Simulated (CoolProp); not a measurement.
The fluid at 233.38 K and 0.37 MPa (liquid) is heated at constant pressure to 400 K. The same conditions are run with several fluids, on thermodynamics alone (safety and materials aside).

Model: reference Helmholtz-energy equation of state of each fluid (n-perfluorohexane: Gao 2022; R152A: Outcalt 1996; R125: Lemmon 2005; 1-butene: Lemmon 2005; R142b: Lemmon 2006), in CoolProp.

Q: Rank n-perfluorohexane, R152A, R125, 1-butene, R142b by heat (kJ/kg), highest first.

A: 1-butene (682), R152A (519), R142b (380), R125 (296), n-perfluorohexane (244)

| fluid | final density (kg/m³) |
|---|---|
| n-perfluorohexane | 42.9 |
| R152A | 7.56 |
| R125 | 13.6 |
| 1-butene | 6.49 |
| R142b | 11.6 |
